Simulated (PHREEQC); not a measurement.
Part of a PHREEQC output (ion-association model, phreeqc.dat) (species under 1e-09 mol/kgw left out):

```
Initial solution 1.

-----------------------------Solution composition------------------------------

	Elements           Molality       Moles

	C(4)              1.900e-02   1.900e-02
	Cl                9.800e-03   9.800e-03
	Mg                2.890e-02   2.890e-02
	Na                1.900e-02   1.900e-02
	S(6)              2.400e-02   2.400e-02

----------------------------Description of solution----------------------------

                                       pH  =   7.839      Charge balance
                                       pe  =   4.000
    Specific Conductance (µS/cm,  25°C)  = 4993
                        Density (g/cm³)  =   1.00147
                               Volume (L)  =   1.00347
                        Activity of water  =   0.998
                 Ionic strength (mol/kgw)  =   8.717e-02
                       Mass of water (kg)  =   1.000e+00
                 Total alkalinity (eq/kg)  =   1.900e-02
                       Total CO2 (mol/kg)  =   1.900e-02
                       Temperature (°C)  =  25.00
                  Electrical balance (eq)  =   2.617e-12
 Percent error, 100*(Cat-|An|)/(Cat+|An|)  =   0.00
                               Iterations  =   8
                                  Total H  = 1.110306e+02
                                  Total O  = 5.565880e+01

----------------------------Distribution of species----------------------------

                                               Log       Log       Log    mole V
   Species          Molality    Activity  Molality  Activity     Gamma  cm³/mol

   OH-             9.035e-07   6.975e-07    -6.044    -6.156    -0.112     -3.76
   H+              1.744e-08   1.449e-08    -7.759    -7.839    -0.080      0.00
   H2O             5.551e+01   9.985e-01     1.744    -0.001     0.000     18.07
C(4)          1.900e-02
   HCO3-           1.657e-02   1.320e-02    -1.781    -1.879    -0.099     25.13
   MgHCO3+         1.479e-03   1.152e-03    -2.830    -2.938    -0.108      5.65
   CO2             4.222e-04   4.307e-04    -3.375    -3.366     0.009     34.43
   MgCO3           2.981e-04   3.042e-04    -3.526    -3.517     0.009    -17.09
   CO3-2           1.062e-04   4.272e-05    -3.974    -4.369    -0.395     -4.24
   NaHCO3          1.060e-04   1.082e-04    -3.975    -3.966     0.009      1.80
   NaCO3-          1.469e-05   1.159e-05    -4.833    -4.936    -0.103     -0.38
   (CO2)2          3.337e-09   3.405e-09    -8.477    -8.468     0.009     68.87
Cl            9.800e-03
   Cl-             9.800e-03   7.609e-03    -2.009    -2.119    -0.110     18.32
Mg            2.890e-02
   Mg+2            1.771e-02   7.461e-03    -1.752    -2.127    -0.375    -21.17
   MgSO4           9.412e-03   9.603e-03    -2.026    -2.018     0.009      5.84
   MgHCO3+         1.479e-03   1.152e-03    -2.830    -2.938    -0.108      5.65
   MgCO3           2.981e-04   3.042e-04    -3.526    -3.517     0.009    -17.09
   MgOH+           2.309e-06   1.867e-06    -5.637    -5.729    -0.092     (0)
Na            1.900e-02
   Na+             1.838e-02   1.457e-02    -1.736    -1.836    -0.101     -1.12
   NaSO4-          5.034e-04   4.010e-04    -3.298    -3.397    -0.099     16.11
   NaHCO3          1.060e-04   1.082e-04    -3.975    -3.966     0.009      1.80
   NaCO3-          1.469e-05   1.159e-05    -4.833    -4.936    -0.103     -0.38
S(6)          2.400e-02
   SO4-2           1.408e-02   5.491e-03    -1.851    -2.260    -0.409     15.51
   MgSO4           9.412e-03   9.603e-03    -2.026    -2.018     0.009      5.84
   NaSO4-          5.034e-04   4.010e-04    -3.298    -3.397    -0.099     16.11
   HSO4-           9.804e-09   7.735e-09    -8.009    -8.112    -0.103     40.52

------------------------------Saturation indices-------------------------------

  Phase               SI** log IAP   log K(298 K,   1 atm)

  CO2(g)           -1.90     -3.37   -1.47  CO2
  H2(g)           -23.73    -26.83   -3.10  H2
  H2O(g)           -1.50     -0.00    1.50  H2O
  Halite           -5.53     -3.96    1.57  NaCl
  O2(g)           -35.83    -38.73   -2.89  O2

**For a gas, SI = log10(fugacity). Fugacity = pressure * phi / 1 atm.
  For ideal gases, phi = 1.
```

Q: What share of the C does its main species hold, and what mean charge does dissolved C carry?

A: HCO3- holds 87 % of the C; over all its species the charge per C is -0.81.

This is a speciation only: nothing precipitates in the calculation. Rows of some solids may be left out of the saturation table. The pe isn't typed and stays at its default of 4, so the indices of metals, sulfur and redox gases mean little.
